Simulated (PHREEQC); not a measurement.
Make-up at 25 °C: 25 mmol/kgw KI, 39 mmol/kgw ZnBr2 and 0.12 mmol/kgw H3PO4. Closed to the air; pH follows from the charge balance.

All values are PHREEQC results (ion-association model, wateq4f.dat), not measurements.

No solid was allowed to form.

Q: What pH does the model give?

A: pH 4.01.

Q: In which forms is P present?

A: H2PO4- 99 %, H3PO4 1.0 % of the P.

Species that the database lacks are ignored. H3PO4, which wateq4f.dat lacks, is added to it with the constant of phreeqc.dat. The database has no phosphate complexes of Zn.
